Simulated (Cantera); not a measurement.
Cantera run, input and output.

```python
import numpy as np
import cantera as ct

gas = ct.Solution("gri30.yaml")
gas.TPX = 1075, 101325, {'C2H4': 1, 'O2': 2.73, 'N2': 10.3}
reactor = ct.IdealGasReactor(gas, energy="on", clone=False)
net = ct.ReactorNet([reactor])
net.rtol, net.atol = 1e-08, 1e-16
show = ['C2H4', 'O2', 'C2H', 'OH', 'HCN', 'CH2']
times = np.geomspace(8e-06, 0.4, 12)

steps = ct.SolutionArray(gas, extra=["t"])
rows = []
print(f"{'t/s':>10s}{'T/K':>9s}{'P/Pa':>11s}" + "".join(f"{s:>11s}" for s in show))
for t in times:
    while net.time < t:
        t_next = net.step()
        steps.append(gas.state, t=t_next)
    rows.append([np.interp(t, steps.t, y) for y in (steps.T, steps.P, *steps(*show).X.T)])
    print(f"{t:10.3e}{rows[-1][0]:9.1f}{rows[-1][1]:11.4g}" + "".join(f"{x:11.3e}" for x in rows[-1][2:]))
rate = np.gradient(steps.T, steps.t)
print("integrator steps:", len(steps.t))
if steps.T.max() > steps.T[0] + 200:
    print(f"time of steepest temperature rise: {steps.t[rate.argmax()]:.4e} s")
gas.TPX = 1075, 101325, {'C2H4': 1, 'O2': 2.73, 'N2': 10.3}
gas.equilibrate("UV")
print(f"equilibrium (UV): T = {gas.T:.1f} K  " + "  ".join(f"{s} {gas[s].X[0]:.3e}" for s in show))
```

Result:

```
       t/s      T/K       P/Pa       C2H4         O2        C2H         OH        HCN        CH2
 8.000e-06   1075.0  1.013e+05  7.128e-02  1.946e-01  2.925e-27  1.068e-15  1.657e-28  5.732e-24
 2.139e-05   1075.0  1.013e+05  7.128e-02  1.946e-01  1.249e-26  1.690e-15  7.108e-28  2.799e-23
 5.721e-05   1075.0  1.013e+05  7.128e-02  1.946e-01  4.083e-26  2.068e-15  2.516e-27  1.056e-22
 1.530e-04   1075.0  1.013e+05  7.128e-02  1.946e-01  1.432e-25  2.713e-15  8.292e-27  3.658e-22
 4.091e-04   1075.0  1.013e+05  7.128e-02  1.946e-01  6.407e-25  4.557e-15  3.026e-26  1.423e-21
 1.094e-03   1075.0  1.013e+05  7.128e-02  1.946e-01  4.033e-24  1.075e-14  1.448e-25  7.293e-21
 2.925e-03   1075.0  1.013e+05  7.128e-02  1.946e-01  4.671e-23  4.661e-14  1.156e-24  6.066e-20
 7.822e-03   1075.0  1.013e+05  7.128e-02  1.946e-01  3.410e-21  1.272e-12  4.102e-23  2.220e-18
 2.092e-02   2923.1  2.929e+05  8.755e-22  1.557e-02  7.904e-18  1.819e-02  7.579e-09  2.041e-13
 5.594e-02   2923.1  2.929e+05  8.755e-22  1.557e-02  7.904e-18  1.819e-02  7.579e-09  2.041e-13
 1.496e-01   2923.1  2.929e+05  8.755e-22  1.557e-02  7.904e-18  1.819e-02  7.579e-09  2.041e-13
 4.000e-01   2923.1  2.929e+05  8.755e-22  1.557e-02  7.904e-18  1.819e-02  7.579e-09  2.041e-13
integrator steps: 1926
time of steepest temperature rise: 1.7282e-02 s
equilibrium (UV): T = 2923.1 K  C2H4 9.500e-22  O2 1.557e-02  C2H 8.279e-18  OH 1.819e-02  HCN 7.579e-09  CH2 2.173e-13
```

Cantera simulation using GRI-Mech 3.0 (53 species, 325 reactions); the numbers are that mechanism's predictions, not measurements. GRI-Mech 3.0 was tuned for natural gas; its chemistry of ethylene as a main component is partial and can be far from experiment.
